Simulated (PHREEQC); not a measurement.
0.25 mol of Quartz (SiO2) reacts with 1 kg of water at 60 °C by the database's rate law, with 1.1 m² per mol, salt factor 1. Oxygen is held at 0.21 atm. CO2 is held at log p = -1.5 (atm). No other solid was allowed to form.

Computed with PHREEQC (ion-association model, phreeqc.dat).

| time (s) | pH | dissolved Si (mol/kgw) | SI of Quartz |
|---|---|---|---|
| 1.25e7 | 4.79 | 3.15e-6 | -1.98 |
| 2.50e7 | 4.79 | 6.26e-6 | -1.68 |
| 3.75e7 | 4.79 | 9.35e-6 | -1.51 |
| 5.00e7 | 4.79 | ___ | -1.39 |
| 6.25e7 | 4.79 | ___ | -1.29 |
| 7.50e7 | 4.79 | 1.84e-5 | -1.22 |
| 8.75e7 | 4.79 | 2.14e-5 | -1.15 |
| 1.00e8 | 4.79 | 2.43e-5 | -1.10 |
| 1.12e8 | 4.79 | 2.72e-5 | -1.05 |
| 1.25e8 | 4.79 | 3.00e-5 | -1.00 |
| 1.38e8 | 4.79 | ___ | -0.96 |
| 1.50e8 | 4.79 | 3.57e-5 | -0.93 |
| 1.62e8 | 4.79 | 3.85e-5 | -0.90 |
| 1.75e8 | 4.79 | ___ | -0.87 |
| 1.88e8 | 4.79 | 4.39e-5 | -0.84 |
| 2.00e8 | 4.79 | 4.66e-5 | -0.81 |

Question: Some entries are withheld; supply them.

Answer: 
- 5.00e7, dissolved Si (mol/kgw): 1.24e-5
- 6.25e7, dissolved Si (mol/kgw): 1.54e-5
- 1.38e8, dissolved Si (mol/kgw): 3.29e-5
- 1.75e8, dissolved Si (mol/kgw): 4.12e-5

At this temperature some constants are extrapolated from 25 °C, and those without enthalpy data are left unchanged.
